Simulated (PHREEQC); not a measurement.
Part of a PHREEQC output (ion-association model, wateq4f.dat) (species under 1e-09 mol/kgw left out):

```
Initial solution 1.

-----------------------------Solution composition------------------------------

	Elements           Molality       Moles

	Al                3.817e-03   3.817e-03
	Ca                1.879e-03   1.879e-03
	Cl                1.096e-02   1.096e-02  Charge balance
	Cu(2)             1.560e-05   1.560e-05
	K                 1.291e-03   1.291e-03
	Li                3.718e-05   3.718e-05
	Mg                1.958e-03   1.958e-03
	Na                8.265e-02   8.265e-02
	O(0)              2.119e-04   2.119e-04
	S(6)              4.830e-02   4.830e-02
	Zn                4.926e-05   4.926e-05

----------------------------Description of solution----------------------------

                                       pH  =   3.100
                                       pe  =  11.400
                        Activity of water  =   0.998
                 Ionic strength (mol/kgw)  =   1.211e-01
                       Mass of water (kg)  =   1.000e+00
                 Total alkalinity (eq/kg)  =  -4.329e-03
                       Temperature (°C)  =  70.00
                  Electrical balance (eq)  =  -3.868e-17
 Percent error, 100*(Cat-|An|)/(Cat+|An|)  =  -0.00
                               Iterations  =  12
                                  Total H  = 1.110168e+02
                                  Total O  = 5.569966e+01

---------------------------------Redox couples---------------------------------

	Redox couple             pe  Eh (volts)

	O(-2)/O(0)          14.1907      0.9662

----------------------------Distribution of species----------------------------

                                               Log       Log       Log    mole V
   Species          Molality    Activity  Molality  Activity     Gamma  cm³/mol

   H+              9.876e-04   7.943e-04    -3.005    -3.100    -0.095      0.00
   H2O             5.551e+01   9.976e-01     1.744    -0.001     0.000     18.43
Al            3.817e-03
   AlSO4+          2.542e-03   1.897e-03    -2.595    -2.722    -0.127     (0)
   Al(SO4)2-       1.009e-03   7.528e-04    -2.996    -3.123    -0.127     (0)
   Al+3            2.451e-04   3.451e-05    -3.611    -4.462    -0.851     (0)
   AlOH+2          1.877e-05   6.271e-06    -4.727    -5.203    -0.476     (0)
   Al(OH)2+        1.664e-06   1.266e-06    -5.779    -5.898    -0.119     (0)
   AlHSO4+2        7.781e-07   2.488e-07    -6.109    -6.604    -0.495     (0)
   Al(OH)3         2.603e-09   2.676e-09    -8.585    -8.572     0.012     (0)
Ca            1.879e-03
   Ca+2            9.371e-04   3.174e-04    -3.028    -3.498    -0.470     (0)
   CaSO4           9.290e-04   9.553e-04    -3.032    -3.020     0.012     (0)
   CaHSO4+         1.269e-05   9.539e-06    -4.897    -5.021    -0.124     (0)
Cl            1.096e-02
   Cl-             1.095e-02   8.010e-03    -1.960    -2.096    -0.136     (0)
   ZnCl+           1.170e-06   8.627e-07    -5.932    -6.064    -0.132     (0)
   CuCl+           5.349e-07   3.944e-07    -6.272    -6.404    -0.132     (0)
   ZnCl2           8.234e-09   8.467e-09    -8.084    -8.072     0.012     (0)
   CuCl2           2.518e-09   2.589e-09    -8.599    -8.587     0.012     (0)
Cu(2)         1.560e-05
   Cu+2            7.714e-06   2.697e-06    -5.113    -5.569    -0.456     (0)
   CuSO4           7.344e-06   7.551e-06    -5.134    -5.122     0.012     (0)
   CuCl+           5.349e-07   3.944e-07    -6.272    -6.404    -0.132     (0)
   CuCl2           2.518e-09   2.589e-09    -8.599    -8.587     0.012     (0)
K             1.291e-03
   K+              1.133e-03   8.284e-04    -2.946    -3.082    -0.136     (0)
   KSO4-           1.585e-04   1.205e-04    -3.800    -3.919    -0.119     (0)
Li            3.718e-05
   Li+             3.553e-05   2.732e-05    -4.449    -4.564    -0.114     (0)
   LiSO4-          1.655e-06   1.248e-06    -5.781    -5.904    -0.123     (0)
Mg            1.958e-03
   MgSO4           1.369e-03   1.408e-03    -2.864    -2.851     0.012     (0)
   Mg+2            5.886e-04   2.096e-04    -3.230    -3.679    -0.448     (0)
Na            8.265e-02
   Na+             7.749e-02   5.835e-02    -1.111    -1.234    -0.123     (0)
   NaSO4-          5.159e-03   3.922e-03    -2.287    -2.406    -0.119     (0)
O(0)          2.119e-04
   O2              1.059e-04   1.089e-04    -3.975    -3.963     0.012     (0)
S(6)          4.830e-02
   SO4-2           3.272e-02   1.047e-02    -1.485    -1.980    -0.495     (0)
   NaSO4-          5.159e-03   3.922e-03    -2.287    -2.406    -0.119     (0)
   HSO4-           3.350e-03   2.499e-03    -2.475    -2.602    -0.127     (0)
   AlSO4+          2.542e-03   1.897e-03    -2.595    -2.722    -0.127     (0)
   MgSO4           1.369e-03   1.408e-03    -2.864    -2.851     0.012     (0)
   Al(SO4)2-       1.009e-03   7.528e-04    -2.996    -3.123    -0.127     (0)
   CaSO4           9.290e-04   9.553e-04    -3.032    -3.020     0.012     (0)
   KSO4-           1.585e-04   1.205e-04    -3.800    -3.919    -0.119     (0)
   ZnSO4           2.301e-05   2.366e-05    -4.638    -4.626     0.012     (0)
   CaHSO4+         1.269e-05   9.539e-06    -4.897    -5.021    -0.124     (0)
   CuSO4           7.344e-06   7.551e-06    -5.134    -5.122     0.012     (0)
   Zn(SO4)2-2      4.660e-06   1.490e-06    -5.332    -5.827    -0.495     (0)
   LiSO4-          1.655e-06   1.248e-06    -5.781    -5.904    -0.123     (0)
   AlHSO4+2        7.781e-07   2.488e-07    -6.109    -6.604    -0.495     (0)
Zn            4.926e-05
   ZnSO4           2.301e-05   2.366e-05    -4.638    -4.626     0.012     (0)
   Zn+2            2.041e-05   7.136e-06    -4.690    -5.147    -0.456     (0)
   Zn(SO4)2-2      4.660e-06   1.490e-06    -5.332    -5.827    -0.495     (0)
   ZnCl+           1.170e-06   8.627e-07    -5.932    -6.064    -0.132     (0)
   ZnCl2           8.234e-09   8.467e-09    -8.084    -8.072     0.012     (0)

------------------------------Saturation indices-------------------------------

  Phase               SI** log IAP   log K(343 K,   1 atm)

  Al(OH)3(a)       -3.42      4.83    8.25  Al(OH)3
  AlumK            -7.04    -11.52   -4.48  KAl(SO4)2:12H2O
  Alunite           4.40     -1.83   -6.23  KAl3(SO4)2(OH)6
  Antlerite       -14.58     -6.29    8.29  Cu3(OH)4SO4
  Atacamite        -9.48     -3.94    5.54  Cu2(OH)3Cl
  Basaluminite    -11.54     11.16   22.70  Al4(OH)10SO4
  Bianchite        -5.35     -7.13   -1.78  ZnSO4:6H2O
  Boehmite         -1.04      4.84    5.88  AlOOH
  Brochantite     -21.00     -5.66   15.34  Cu4(OH)6SO4
  Brucite         -11.72      2.52   14.24  Mg(OH)2
  Chalcanthite     -5.05     -7.55   -2.50  CuSO4:5H2O
  Cu(OH)2          -6.55      0.63    7.17  Cu(OH)2
  CuOCuSO4        -15.03     -6.92    8.11  CuO:CuSO4
  CuSO4            -8.82     -7.55    1.27  CuSO4
  Diaspore          0.33      4.84    4.51  AlOOH
  Epsomite         -3.80     -5.67   -1.87  MgSO4:7H2O
  Gibbsite         -1.08      4.83    5.92  Al(OH)3
  Goslarite        -5.49     -7.13   -1.64  ZnSO4:7H2O
  Gypsum           -0.79     -5.48   -4.69  CaSO4:2H2O
  H2(g)           -29.00    -32.32   -3.32  H2
  H2O(g)           -0.50     -0.00    0.50  H2O
  Halite           -5.00     -3.33    1.67  NaCl
  Jurbanite        -0.11     -3.34   -3.23  AlOHSO4
  Langite         -18.65     -5.66   12.98  Cu4(OH)6SO4:H2O
  Melanothallite  -12.31     -9.76    2.55  CuCl2
  Mirabilite       -5.17     -4.46    0.71  Na2SO4:10H2O
  O2(g)            -0.87     -3.96   -3.09  O2
  Portlandite     -17.12      2.70   19.82  Ca(OH)2
  Tenorite         -5.53      0.63    6.16  CuO
  Thenardite       -4.21     -4.45   -0.23  Na2SO4
  Zincite(c)       -7.99      1.05    9.04  ZnO
  Zincosite        -8.29     -7.13    1.16  ZnSO4
  Zn(OH)2-a       -11.40      1.05   12.45  Zn(OH)2
  Zn(OH)2-b       -10.70      1.05   11.75  Zn(OH)2
  Zn(OH)2-c       -11.15      1.05   12.20  Zn(OH)2
  Zn(OH)2-e       -10.45      1.05   11.50  Zn(OH)2
  Zn(OH)2-g       -10.66      1.05   11.71  Zn(OH)2
  Zn2(OH)2SO4     -13.58     -6.08    7.50  Zn2(OH)2SO4
  Zn2(OH)3Cl      -18.29     -3.09   15.20  Zn2(OH)3Cl
  Zn3O(SO4)2      -26.26    -13.20   13.06  ZnO:2ZnSO4
  Zn4(OH)6SO4     -32.37     -3.97   28.40  Zn4(OH)6SO4
  Zn5(OH)8Cl2     -43.63     -5.13   38.50  Zn5(OH)8Cl2
  ZnCl2           -14.69     -9.34    5.35  ZnCl2
  ZnMetal         -50.17    -27.95   22.22  Zn
  ZnO(a)          -10.26      1.05   11.31  ZnO
  ZnSO4:H2O        -5.53     -7.13   -1.59  ZnSO4:H2O

**For a gas, SI = log10(fugacity). Fugacity = pressure * phi / 1 atm.
  For ideal gases, phi = 1.
```

Task: What share of the S does its main species hold, and what mean charge does dissolved S carry?

Result: SO4-2 holds 68 % of the S; over all its species the charge per S is -1.50.

This is a speciation only: nothing precipitates in the calculation. Species that the database lacks are ignored. Away from 25 °C the constants follow the database's enthalpies or fits; those with neither stay at their 25 °C values. Rows of some solids may be left out of the saturation table. Solids whose constants lack an enthalpy keep their 25 °C log K in the table.
